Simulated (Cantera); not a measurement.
What does this Cantera script print?

```python
import numpy as np
import cantera as ct

gas_names = """
    C CN CO CO2 C2 CCN CNC C2N2 C2O C3 C3O2 C4 C4N2 C5 N NCO NO NO2 NO3 N2 N2O O O2 O3 Si SiC SiC2 SiN
    SiO SiO2 Si2 Si2C Si2N Si3
""".split()
cond_names = """
    C(gr) Si(cr) Si(L) SiC(b) SiO2(Lqz) SiO2(hqz) SiO2(L) Si2N2O(s) Si3N4(a)
""".split()


# ... load() reads the species with a 1 bar reference pressure and builds the phases ...
atoms = {
    'Si3N4': {'Si': 3, 'N': 4},
    'CO2': {'C': 1, 'O': 2},
    'N2': {'N': 2},
}
top_T = {'C(gr)': 4500, 'SiC(b)': 3050, 'Si2N2O(s)': 2100, 'Si3N4(a)': 2400}  # K; cautious upper limits of use, not melting points


# ... equilibrate(T, P, feed) seeds the gas with the atoms and calls Mixture.equilibrate('TP', solver="vcs", rtol=1e-11, max_steps=5000) ...
results = []
P = 5.5  # Pa
for T in [1748, 1798, 1848, 1898, 1948, 1998, 2048, 2098, 2148]:
    for m in [28, 92, 160, 220, 280, 350, 410, 470, 540, 600]:
        feed = {'Si3N4': 1, 'CO2': 0.036, 'N2': m}  # mol
        mix = equilibrate(T, P, feed)
        results.append((T, P, feed, dict(zip(mix.species_names, mix.species_moles))))

for T, P, feed, n in results:
    print(f"{T:7g} {feed['N2']:10.4g}  " + (" + ".join(c for c in cond_names if n.get(c, 0) > 1e-12) or "gas only"))
```

It prints:

```
   1748         28  Si(L) + SiC(b)
   1748         92  Si(L) + SiC(b)
   1748        160  SiC(b)
   1748        220  gas only
   1748        280  gas only
   1748        350  gas only
   1748        410  gas only
   1748        470  gas only
   1748        540  gas only
   1748        600  gas only
   1798         28  Si(L) + SiC(b)
   1798         92  gas only
   1798        160  gas only
   1798        220  gas only
   1798        280  gas only
   1798        350  gas only
   1798        410  gas only
   1798        470  gas only
   1798        540  gas only
   1798        600  gas only
   1848         28  gas only
   1848         92  gas only
   1848        160  gas only
   1848        220  gas only
   1848        280  gas only
   1848        350  gas only
   1848        410  gas only
   1848        470  gas only
   1848        540  gas only
   1848        600  gas only
   1898         28  gas only
   1898         92  gas only
   1898        160  gas only
   1898        220  gas only
   1898        280  gas only
   1898        350  gas only
   1898        410  gas only
   1898        470  gas only
   1898        540  gas only
   1898        600  gas only
   1948         28  gas only
   1948         92  gas only
   1948        160  gas only
   1948        220  gas only
   1948        280  gas only
   1948        350  gas only
   1948        410  gas only
   1948        470  gas only
   1948        540  gas only
   1948        600  gas only
   1998         28  gas only
   1998         92  gas only
   1998        160  gas only
   1998        220  gas only
   1998        280  gas only
   1998        350  gas only
   1998        410  gas only
   1998        470  gas only
   1998        540  gas only
   1998        600  gas only
   2048         28  gas only
   2048         92  gas only
   2048        160  gas only
   2048        220  gas only
   2048        280  gas only
   2048        350  gas only
   2048        410  gas only
   2048        470  gas only
   2048        540  gas only
   2048        600  gas only
   2098         28  gas only
   2098         92  gas only
   2098        160  gas only
   2098        220  gas only
   2098        280  gas only
   2098        350  gas only
   2098        410  gas only
   2098        470  gas only
   2098        540  gas only
   2098        600  gas only
   2148         28  gas only
   2148         92  gas only
   2148        160  gas only
   2148        220  gas only
   2148        280  gas only
   2148        350  gas only
   2148        410  gas only
   2148        470  gas only
   2148        540  gas only
   2148        600  gas only
```

Method: chemical equilibrium by Gibbs-energy minimisation in Cantera with the NASA 1993 tables (ideal gas, pure condensed phases). Mutual solubility and eutectic melting of coexisting phases are not modelled.
